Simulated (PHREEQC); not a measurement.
Solution (25 °C): 0.2 mol Na2S, 0.13 mol NaOH and 0.051 mol NaAsO2 per kg of water. It is in equilibrium with CO2 at log p = 0 (atm). Otherwise closed; pH follows from the charge balance.

The numbers come from PHREEQC with the ion-association model, wateq4f.dat.

Q: The ionic strength comes out as 0.527 mol/kgw. What activity coefficients do As3S4(HS)2-, NaCO3-, HS-, CO3-2, HCO3- get?

A: As3S4(HS)2- 0.68, NaCO3- 0.69, HS- 0.63, CO3-2 0.23, HCO3- 0.69.

This is a speciation only: nothing precipitates in the calculation. Examples of supersaturated solids here: Orpiment (slow to form). Others may be too. Species that the database lacks are ignored. The polysulfide entries of wateq4f.dat were taken out for this run.
